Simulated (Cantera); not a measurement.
Input: 1 mol Si, 2.6 mol HBr, at 6.23 Torr.

Equilibrium computed with Cantera from the NASA thermochemical tables; the gas is ideal and each condensed phase is pure. Candidate condensed phases: Br2, Si; 19 gas species. The tables' values for SiBr3, SiBr are old estimates; treat these amounts as uncertain. Rates play no part.

x: gas mole fraction; n: condensed amount in mol.

| T (K) | x H2 | x SiBr4 | x SiBr2 | x HBr | x SiBr3 | x SiHBr3 | x Br | n Si(s) |
|---|---|---|---|---|---|---|---|---|
| 598 | 0.664 | 0.329 | 5.06e-8 | 0.000424 | 6.16e-7 | 0.00682 | <1e-12 | 0.347 |
| 673 | 0.663 | 0.327 | 1.57e-6 | 0.00185 | 7.02e-6 | 0.00779 | ? | 0.347 |
| 748 | 0.660 | 0.326 | 2.40e-5 | 0.00594 | 4.87e-5 | 0.00858 | ? | 0.349 |
| 823 | 0.653 | 0.322 | 0.000221 | 0.0153 | 0.000235 | 0.00918 | ? | 0.353 |
| 898 | 0.641 | 0.314 | 0.00139 | 0.0332 | 0.000859 | 0.00954 | ? | 0.360 |
| 973 | 0.619 | 0.300 | 0.00641 | 0.0628 | 0.00251 | 0.00955 | ? | 0.369 |
| 1048 | 0.585 | 0.272 | 0.0230 | 0.105 | 0.00602 | 0.00904 | ? | 0.372 |
| 1123 | 0.536 | 0.222 | 0.0654 | 0.157 | 0.0117 | 0.00774 | ? | 0.353 |
| 1198 | 0.476 | 0.149 | 0.145 | 0.205 | 0.0177 | 0.00560 | ? | 0.290 |
| 1273 | 0.423 | 0.0733 | 0.244 | 0.236 | 0.0195 | 0.00319 | ? | 0.186 |
| 1348 | 0.394 | 0.0261 | 0.315 | 0.246 | 0.0156 | 0.00146 | ? | 0.0985 |

Problem. Complete the blanks.

Solution. 
- 673, x Br: 1.39e-11
- 748, x Br: 6.69e-10
- 823, x Br: 1.58e-8
- 898, x Br: 2.20e-7
- 973, x Br: 2.03e-6
- 1048, x Br: 1.34e-5
- 1123, x Br: 6.72e-5
- 1198, x Br: 0.000260
- 1273, x Br: 0.000785
- 1348, x Br: 0.00190
